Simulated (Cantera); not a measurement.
Standard-state values (1 bar) from the NASA 1993 polynomials, evaluated with Cantera. Values are per mole of reaction as written; species without (g) are pure solids or liquids, kept so even where they would boil at 1 bar. TiN: taken at fixed stoichiometry.

Problem. Between 373 and 523 K, where is each reaction favourable under standard conditions?
- N2(g) + 2 TiCl2 = 4 Cl(g) + 2 TiN
- Ti + 3 Cl(g) = TiCl3(g)
- N2(g) + 6 TiCl2 = 4 TiCl3 + 2 TiN

Solution. 
- N2(g) + 2 TiCl2 = 4 Cl(g) + 2 TiN: ΔG° is 708 kJ at 373 K and 655 kJ at 523 K; it stays positive (K < 1). ΔH° is 841 kJ and ΔS° 355 J/K at 523 K.
- Ti + 3 Cl(g) = TiCl3(g): ΔG° is -825 kJ at 373 K and -793 kJ at 523 K; it stays negative (K > 1). ΔH° is -907 kJ and ΔS° -218 J/K at 523 K.
- N2(g) + 6 TiCl2 = 4 TiCl3 + 2 TiN: ΔG° is -434 kJ at 373 K and -420 kJ at 523 K; it stays negative (K > 1). ΔH° is -467 kJ and ΔS° -89 J/K at 523 K.
